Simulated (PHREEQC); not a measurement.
0.079 mol of Pyrite (FeS2) reacts with 1 kg of water holding 19 mmol/kgw NaCl at 25 °C by the database's rate law, with log area 1.5 (m² per mol), exponents 0.67, 0.5 (O2) and -0.11 (H+). O2 is buffered at 0.21 atm. The system is closed to CO2. Solids allowed: Hematite, Halite. Others were left out.

Equilibrium calculation in PHREEQC: ion-association model, phreeqc.dat.

| time (s) | pH | dissolved Fe (mol/kgw) | dissolved S (mol/kgw) | Hematite (mol) |
|---|---|---|---|---|
| 1000 | 5.40 | 1.01e-13 | 2.24e-6 | 5.61e-7 |
| 1580 | 5.22 | 1.53e-13 | 3.39e-6 | 8.48e-7 |
| 2510 | 5.04 | 2.34e-13 | 5.16e-6 | 1.29e-6 |
| 3980 | 4.86 | (withheld) | 7.82e-6 | 1.96e-6 |
| 6310 | 4.67 | (withheld) | 1.19e-5 | 2.97e-6 |
| 10000 | 4.49 | (withheld) | 1.80e-5 | 4.49e-6 |
| 15800 | 4.32 | (withheld) | 2.72e-5 | 6.79e-6 |
| 39800 | 3.95 | 4.08e-12 | 6.25e-5 | 1.56e-5 |
| 63100 | 3.78 | (withheld) | 9.47e-5 | 2.37e-5 |
| 100000 | 3.60 | 1.39e-11 | 0.000143 | 3.59e-5 |
| 158000 | 3.42 | (withheld) | 0.000217 | 5.41e-5 |
| 251000 | 3.24 | (withheld) | 0.000329 | 8.22e-5 |
| 398000 | 3.06 | 1.48e-10 | 0.000498 | 0.000124 |
| 631000 | 2.89 | 4.01e-10 | 0.000754 | 0.000189 |
| 1000000 | 2.72 | 1.23e-9 | 0.00114 | 0.000285 |

Q: Fill in the missing entries.

A: 
- 3980, dissolved Fe (mol/kgw): 3.60e-13
- 6310, dissolved Fe (mol/kgw): 5.61e-13
- 10000, dissolved Fe (mol/kgw): 8.88e-13
- 15800, dissolved Fe (mol/kgw): 1.43e-12
- 63100, dissolved Fe (mol/kgw): 7.33e-12
- 158000, dissolved Fe (mol/kgw): 2.79e-11
- 251000, dissolved Fe (mol/kgw): 6.14e-11
